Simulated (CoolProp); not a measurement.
The fluid at 293.15 K and 0.611 MPa flows at 0.069 m/s in a round tube of 4.6 mm bore and 1.5 µm roughness, fully developed (64/Re and Nu = 3.66 if laminar; Colebrook and Gnielinski if turbulent). The same conditions are run with several fluids, on thermodynamics alone (safety and materials aside).

Values from CoolProp's reference Helmholtz-energy equation of state of each fluid (n-pentane: Thol 2019; toluene: Lemmon 2006; n-decane: Lemmon 2006; R1234ze(E): Thol 2016; c-C4F8 (RC318): Platzer 1990). The equations of Platzer and Polt are older, rougher fits.

```json
[
 {"fluid": "n-pentane", "Reynolds number": "1040", "Darcy friction factor": "0.0613", "pressure drop (Pa/m)": "19.9", "heat-transfer coefficient (W/(m² K))": "90.8", "mass flow (kg/h)": "2.59"},
 {"fluid": "toluene", "Reynolds number": "467", "Darcy friction factor": "0.137", "pressure drop (Pa/m)": "61.5", "heat-transfer coefficient (W/(m² K))": "105", "mass flow (kg/h)": "3.58"},
 {"fluid": "n-decane", "Reynolds number": "252", "Darcy friction factor": "0.254", "pressure drop (Pa/m)": "95.9", "heat-transfer coefficient (W/(m² K))": "104", "mass flow (kg/h)": "3.02"},
 {"fluid": "R1234ze(E)", "Reynolds number": "1870", "Darcy friction factor": "0.0342", "pressure drop (Pa/m)": "20.9", "heat-transfer coefficient (W/(m² K))": "60.5", "mass flow (kg/h)": "4.87"},
 {"fluid": "c-C4F8 (RC318)", "Reynolds number": "1230", "Darcy friction factor": "0.0522", "pressure drop (Pa/m)": "41.1", "heat-transfer coefficient (W/(m² K))": "53.1", "mass flow (kg/h)": "6.28"}
]
```

Transport values come from each fluid's own correlations; those of n-pentane, R1234ze(E), c-C4F8 (RC318) are estimates that may be off by 10 % or more.
